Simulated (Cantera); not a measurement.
# Reactions in the system Fe-O-S

Standard-state values (1 bar) from the NASA 1993 polynomials, evaluated with Cantera. Values are per mole of reaction as written; species without (g) are pure solids or liquids, kept so even where they would boil at 1 bar.

FeSO4 = Fe + S + 2 O2(g)

| T (K) | ΔH° (kJ) | ΔS° (J/K) | ΔG° (kJ) | log10 K |
|---|---|---|---|---|
| 448 | 931.5 | 355.6 | 772.2 | -90.03 |
| 498 | 931.8 | 356.2 | 754.4 | -79.13 |
| 548 | 931.9 | 356.4 | 736.6 | -70.21 |
| 598 | 931.7 | 356.1 | 718.8 | -62.78 |
| 648 | 931.3 | 355.4 | 701.0 | -56.50 |
| 698 | 930.7 | 354.5 | 683.2 | -51.13 |
| 748 | 929.9 | 353.5 | 665.5 | -46.47 |
| 798 | 929.2 | 352.5 | 647.9 | -42.41 |
| 848 | 928.6 | 351.8 | 630.3 | -38.82 |
| 898 | 928.1 | 351.3 | 612.7 | -35.64 |
| 948 | 927.9 | 351.0 | 595.1 | -32.79 |

Fe2(SO4)3 = 2 Fe + 3 SO3(g) + O3(g)

| T (K) | ΔH° (kJ) | ΔS° (J/K) | ΔG° (kJ) | log10 K |
|---|---|---|---|---|
| 448 | 1532.8 | 743.8 | 1199.6 | -139.87 |
| 498 | 1530.8 | 739.5 | 1162.6 | -121.94 |
| 548 | 1528.7 | 735.3 | 1125.7 | -107.30 |
| 598 | 1526.3 | 731.3 | 1089.0 | -95.12 |
| 648 | 1524.0 | 727.5 | 1052.5 | -84.84 |
| 698 | 1521.5 | 723.8 | 1016.3 | -76.05 |
| 748 | 1519.0 | 720.4 | 980.2 | -68.45 |
| 798 | 1516.6 | 717.3 | 944.2 | -61.80 |
| 848 | 1514.4 | 714.5 | 908.4 | -55.96 |
| 898 | 1512.3 | 712.2 | 872.8 | -50.77 |
| 948 | 1510.6 | 710.3 | 837.2 | -46.13 |

3 FeSO4 = Fe + Fe2(SO4)3

```csv
T (K),ΔH° (kJ),ΔS° (J/K),ΔG° (kJ),log10 K
448,201.4,-33.8,216.6,-25.25
498,200.6,-35.6,218.3,-22.90
548,199.7,-37.3,220.1,-20.98
598,198.8,-38.9,222.0,-19.39
648,197.8,-40.4,224.0,-18.06
698,196.9,-41.8,226.1,-16.92
748,195.9,-43.1,228.2,-15.93
798,195.0,-44.3,230.4,-15.08
848,194.1,-45.4,232.6,-14.33
898,193.4,-46.2,234.9,-13.66
948,192.8,-46.9,237.2,-13.07
```
